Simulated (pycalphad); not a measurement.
CALPHAD calculation (pycalphad, COST 507 light-alloy database (1999)), 1 atm. These are 1990s assessments: newer ones move some temperatures and phases.

Question: Which phases does Cr-25 at.% Zn hold at 497 K, with what compositions and amounts?

Answer: BCC_A2 with <0.01 at.% Zn and CRZN13 with 92.9 at.% Zn. The lever rule gives (25 − 0.0)/(92.9 − 0.0) = 0.27 of CRZN13 and 0.73 of BCC_A2.

Question: Which phases does Cr-76 at.% Zn hold at 1120 K, with what compositions and amounts?

Answer: BCC_A2 with <0.01 at.% Zn and LIQUID with 95.9 at.% Zn. The lever rule gives (76 − 0.0)/(95.9 − 0.0) = 0.79 of LIQUID and 0.21 of BCC_A2.

Question: Which phases does Cr-89 at.% Zn hold at 423 K, with what compositions and amounts?

Answer: BCC_A2 with <0.01 at.% Zn and CRZN13 with 92.9 at.% Zn. The lever rule gives (89 − 0.0)/(92.9 − 0.0) = 0.96 of CRZN13 and 0.04 of BCC_A2.

Question: Which phases does Cr-35 at.% Zn hold at 973 K, with what compositions and amounts?

Answer: BCC_A2 with <0.01 at.% Zn and LIQUID with 98.2 at.% Zn. The lever rule gives (35 − 0.0)/(98.2 − 0.0) = 0.36 of LIQUID and 0.64 of BCC_A2.

Database names, with the compositions (at.%) that they take in these runs: CRZN13: Zn 93 Cr 7. BCC_A2 is bcc.
